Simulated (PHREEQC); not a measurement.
PHREEQC input (ion-association model, wateq4f.dat):

```
SOLUTION 1
  temp 10
  units mmol/kgw
  pH 7 charge
  N(5) 0.46
  Cu(2) 0.23
  B 0.55
  F 0.48
END
```

Output (species under 1e-08 mol/kgw left out):

```
Initial solution 1.

-----------------------------Solution composition------------------------------

	Elements           Molality       Moles

	B                 5.500e-04   5.500e-04
	Cu(2)             2.300e-04   2.300e-04
	F                 4.800e-04   4.800e-04
	N(5)              4.600e-04   4.600e-04

----------------------------Description of solution----------------------------

                                       pH  =   3.472      Charge balance
                                       pe  =   4.000
                        Activity of water  =   1.000
                 Ionic strength (mol/kgw)  =   1.036e-03
                       Mass of water (kg)  =   1.000e+00
                 Total alkalinity (eq/kg)  =  -4.800e-04
                       Temperature (°C)  =  10.00
                  Electrical balance (eq)  =   3.100e-16
 Percent error, 100*(Cat-|An|)/(Cat+|An|)  =   0.00
                               Iterations  =  10
                                  Total H  = 1.110146e+02
                                  Total O  = 5.550925e+01

----------------------------Distribution of species----------------------------

                                               Log       Log       Log    mole V
   Species          Molality    Activity  Molality  Activity     Gamma  cm³/mol

   H+              3.485e-04   3.369e-04    -3.458    -3.472    -0.015      0.00
   H2O             5.551e+01   1.000e+00     1.744    -0.000     0.000     18.02
B             5.500e-04
   H3BO3           5.490e-04   5.491e-04    -3.260    -3.260     0.000     (0)
   BF2(OH)2-       7.902e-07   7.623e-07    -6.102    -6.118    -0.016     (0)
   BF3OH-          1.302e-07   1.256e-07    -6.885    -6.901    -0.016     (0)
   BF(OH)3-        6.416e-08   6.190e-08    -7.193    -7.208    -0.016     (0)
   BF4-            6.097e-08   5.882e-08    -7.215    -7.230    -0.016     (0)
Cu(2)         2.300e-04
   Cu+2            2.289e-04   1.992e-04    -3.640    -3.701    -0.060     (0)
   CuF+            1.086e-06   1.048e-06    -5.964    -5.980    -0.015     (0)
F             4.800e-04
   F-              3.462e-04   3.341e-04    -3.461    -3.476    -0.015     (0)
   HF              1.300e-04   1.300e-04    -3.886    -3.886     0.000     (0)
   CuF+            1.086e-06   1.048e-06    -5.964    -5.980    -0.015     (0)
   BF2(OH)2-       7.902e-07   7.623e-07    -6.102    -6.118    -0.016     (0)
   HF2-            1.493e-07   1.441e-07    -6.826    -6.841    -0.015     (0)
   BF3OH-          1.302e-07   1.256e-07    -6.885    -6.901    -0.016     (0)
   H2F2            7.426e-08   7.428e-08    -7.129    -7.129     0.000     (0)
   BF(OH)3-        6.416e-08   6.190e-08    -7.193    -7.208    -0.016     (0)
   BF4-            6.097e-08   5.882e-08    -7.215    -7.230    -0.016     (0)
N(5)          4.600e-04
   NO3-            4.600e-04   4.438e-04    -3.337    -3.353    -0.016     (0)

------------------------------Saturation indices-------------------------------

  Phase               SI** log IAP   log K(283 K,   1 atm)

  Cu(OH)2          -5.99      3.24    9.23  Cu(OH)2
  Cu2(OH)3NO3     -10.25     -0.34    9.91  Cu2(OH)3NO3
  CuF2            -10.55    -10.65   -0.10  CuF2
  CuF2:2H2O        -6.24    -10.65   -4.41  CuF2:2H2O
  H2(g)           -14.94    -18.03   -3.08  H2
  H2O(g)           -1.92     -0.00    1.92  H2O
  O2(g)           -58.66    -61.42   -2.77  O2
  Tenorite         -4.97      3.24    8.21  CuO

**For a gas, SI = log10(fugacity). Fugacity = pressure * phi / 1 atm.
  For ideal gases, phi = 1.
```

Precipitation was switched off in this run. Complexes and solids missing from the database can't appear. Away from 25 °C the constants follow the database's enthalpies or fits; those with neither stay at their 25 °C values. Real BF4- forms and hydrolyses slowly; the run takes it at equilibrium. Rows of some solids may be left out of the saturation table. The pe isn't typed and stays at its default of 4, so the indices of metals, sulfur and redox gases mean little. Solids whose constants lack an enthalpy keep their 25 °C log K in the table.
